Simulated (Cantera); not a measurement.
Charge: 1 mol Si, 2.7 mol Br2, 6 mol H2, equilibrated at 0.150 bar.

Equilibrium computed with Cantera from the NASA thermochemical tables; the gas is ideal and each condensed phase is pure. Candidate condensed phases: Br2, Si; 19 gas species. The tables' values for SiBr3 are old estimates; treat these amounts as uncertain. Equilibrium is a limit: real reactors are often held back by kinetics, nucleation or transport. All values below are at 1198 K.

Base state: H2 0.665, HBr 0.206, SiBr4 0.111, SiBr2 0.00825, SiHBr3 0.00578, SiBr3 0.00364, SiH2Br2 0.000144, Br 5.20e-5 (mole fractions); condensed: gas only.

What changes in the equilibrium state with this change: H2 from 6 to 0.37 mol?


| species | before | after |
|---|---|---|
| SiBr4 | 0.111 | 0.474 |
| HBr | 0.206 | 0.351 |
| Br2 | 2.48e-7 | 0.137 |
| H2 | 0.665 | 3.48e-6 |
| Br | 5.20e-5 | 0.0386 |
| SiH2Br2 | 0.000144 | <1e-9 |
| SiBr2 | 0.00825 | 6.38e-8 |
| SiHBr3 | 0.00578 | 7.60e-8 |
